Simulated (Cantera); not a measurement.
Cantera with NASA thermochemical tables; ideal gases at 1 bar, condensed phases pure. Values are per mole of reaction as written; species without (g) are pure solids or liquids, kept so even where they would boil at 1 bar.

SO2(g) + 9 F2(g) + 2 MgS → 3 SF6(g) + 2 MgO

```csv
T (K),ΔH° (kJ),ΔS° (J/K),ΔG° (kJ),log10 K
300,-3875.8,-1245.8,-3502.1,609.75
998,-3853.3,-1218.5,-2637.2,138.03
1048,-3850.4,-1215.7,-2576.4,128.41
1098,-3847.5,-1212.9,-2515.7,119.67
1148,___,___,___,___
1198,-3841.7,-1207.8,-2394.7,104.41
1248,-3838.7,-1205.5,-2334.3,97.70
1298,-3835.8,-1203.2,-2274.1,91.51
1348,-3832.9,-1200.9,-2214.0,85.79
1398,-3829.9,-1198.8,-2154.0,80.48
1448,___,___,___,___
1498,___,___,___,___
```

Task: What belongs in the gaps?

Result: 
- 1148, ΔH° (kJ): -3844.6
- 1148, ΔS° (J/K): -1210.3
- 1148, ΔG° (kJ): -2455.1
- 1148, log10 K: 111.71
- 1448, ΔH° (kJ): -3827.0
- 1448, ΔS° (J/K): -1196.8
- 1448, ΔG° (kJ): -2094.1
- 1448, log10 K: 75.54
- 1498, ΔH° (kJ): -3824.1
- 1498, ΔS° (J/K): -1194.8
- 1498, ΔG° (kJ): -2034.3
- 1498, log10 K: 70.93
